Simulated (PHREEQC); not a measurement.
Part of a PHREEQC output (ion-association model, phreeqc.dat) (species under 1e-09 mol/kgw left out):

```
Initial solution 1.

-----------------------------Solution composition------------------------------

	Elements           Molality       Moles

	Al                1.000e-03   1.000e-03
	N(5)              3.000e-03   3.000e-03
	S(6)              3.800e-02   3.800e-02

----------------------------Description of solution----------------------------

                                       pH  =   1.370      Charge balance
                                       pe  =   4.000
    Specific Conductance (µS/cm,  25°C)  = 17819
                        Density (g/cm³)  =   0.99968
                               Volume (L)  =   1.00426
                        Activity of water  =   0.998
                 Ionic strength (mol/kgw)  =   6.380e-02
                       Mass of water (kg)  =   1.000e+00
                 Total alkalinity (eq/kg)  =  -7.600e-02
                       Temperature (°C)  =  25.00
                  Electrical balance (eq)  =   1.033e-14
 Percent error, 100*(Cat-|An|)/(Cat+|An|)  =   0.00
                               Iterations  =  13
                                  Total H  = 1.110884e+02
                                  Total O  = 5.566722e+01

----------------------------Distribution of species----------------------------

                                               Log       Log       Log    mole V
   Species          Molality    Activity  Molality  Activity     Gamma  cm³/mol

   H+              5.050e-02   4.261e-02    -1.297    -1.370    -0.074      0.00
   H2O             5.551e+01   9.984e-01     1.744    -0.001     0.000     18.07
Al            1.000e-03
   AlSO4+          7.139e-04   5.752e-04    -3.146    -3.240    -0.094     (0)
   Al+3            1.688e-04   3.662e-05    -3.773    -4.436    -0.664    -41.28
   Al(SO4)2-       1.121e-04   9.036e-05    -3.950    -4.044    -0.094     (0)
   AlHSO4+2        5.122e-06   2.173e-06    -5.291    -5.663    -0.372     (0)
   AlOH+2          1.934e-08   8.523e-09    -7.714    -8.069    -0.356    -27.22
N(5)          3.000e-03
   NO3-            3.000e-03   2.366e-03    -2.523    -2.626    -0.103     29.70
S(6)          3.800e-02
   HSO4-           2.550e-02   2.058e-02    -1.593    -1.687    -0.093     40.48
   SO4-2           1.156e-02   4.968e-03    -1.937    -2.304    -0.367     15.35
   AlSO4+          7.139e-04   5.752e-04    -3.146    -3.240    -0.094     (0)
   Al(SO4)2-       1.121e-04   9.036e-05    -3.950    -4.044    -0.094     (0)
   AlHSO4+2        5.122e-06   2.173e-06    -5.291    -5.663    -0.372     (0)

------------------------------Saturation indices-------------------------------

  Phase               SI** log IAP   log K(298 K,   1 atm)

  Al(OH)3(a)      -11.13     -0.33   10.80  Al(OH)3
  Gibbsite         -8.44     -0.33    8.11  Al(OH)3
  H2(g)           -10.79    -13.89   -3.10  H2
  H2O(g)           -1.50     -0.00    1.50  H2O
  O2(g)           -61.71    -64.60   -2.89  O2

**For a gas, SI = log10(fugacity). Fugacity = pressure * phi / 1 atm.
  For ideal gases, phi = 1.
```

What share of the S does its main species hold, and what mean charge does dissolved S carry?

HSO4- holds 67 % of the S; over all its species the charge per S is -1.26.

Precipitation was switched off in this run. Species that the database lacks are ignored. Rows of some solids may be left out of the saturation table. The pe isn't typed and stays at its default of 4, so the indices of metals, sulfur and redox gases mean little.
